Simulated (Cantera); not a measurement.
Source: NASA polynomial tables (part measured, part estimated), evaluated in Cantera. Values are per mole of reaction as written; species without (g) are pure solids or liquids, kept so even where they would boil at 1 bar.

Si(g) + SiC → Si2C(g)

| T (K) | ΔH° (kJ) | ΔS° (J/K) | ΔG° (kJ) | log10 K |
|---|---|---|---|---|
| 1898 | 141.9 | 41.1 | 64.0 | -1.76 |
| 1973 | (withheld) | (withheld) | (withheld) | (withheld) |
| 2048 | 139.8 | 40.0 | 57.9 | -1.48 |
| 2123 | (withheld) | (withheld) | (withheld) | (withheld) |
| 2198 | 137.8 | 39.1 | 52.0 | -1.23 |
| 2273 | 136.8 | 38.6 | 49.0 | -1.13 |
| 2348 | 135.8 | 38.2 | 46.2 | -1.03 |
| 2423 | 134.8 | 37.8 | 43.3 | -0.93 |
| 2498 | 133.8 | 37.4 | 40.5 | -0.85 |
| 2573 | 132.9 | 37.0 | 37.7 | -0.77 |

**Question.** Fill in the missing entries.

**Answer.** 
- 1973, ΔH° (kJ): 140.9
- 1973, ΔS° (J/K): 40.5
- 1973, ΔG° (kJ): 60.9
- 1973, log10 K: -1.61
- 2123, ΔH° (kJ): 138.8
- 2123, ΔS° (J/K): 39.5
- 2123, ΔG° (kJ): 54.9
- 2123, log10 K: -1.35
